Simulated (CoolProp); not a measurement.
A single-stage vapour-compression cycle with the fluid: evaporating at 329.15 K (dew point), condensing at 385.15 K (bubble point), superheat 0 K, subcooling 0 K, compressor efficiency 0.75, no pressure losses. The same conditions are run with several fluids, on thermodynamics alone (safety and materials aside).

The numbers come from the reference Helmholtz-energy equation of state of each fluid (vinyl chloride: Thol 2022; R1336mzz(Z): McLinden 2020; R245ca: Zhou 2016; acetone: Lemmon 2006; R1224YDZ: Akasaka 2023; dimethyl ether: Wu 2011) in CoolProp.

```
fluid           cooling COP  pressure ratio  discharge temperature (K)  refrigerating effect (kJ/kg)  volumetric capacity (kJ/m³)
--------------  -----------  --------------  -------------------------  ----------------------------  ---------------------------
vinyl chloride         3.19            3.17                      412.4                           192                         4610
R1336mzz(Z)            2.79            4.28                      385.1                          77.2                         1100
R245ca                 2.95            4.18                      385.1                           101                         1570
acetone                3.67            4.96                      405.8                           371                          839
R1224YDZ               2.73            3.78                      385.2                          74.3                         1800
dimethyl ether         2.51            3.10                      401.5                           175                         4890
```

The compression ends wet for: R1336mzz(Z); R245ca; R1224YDZ.
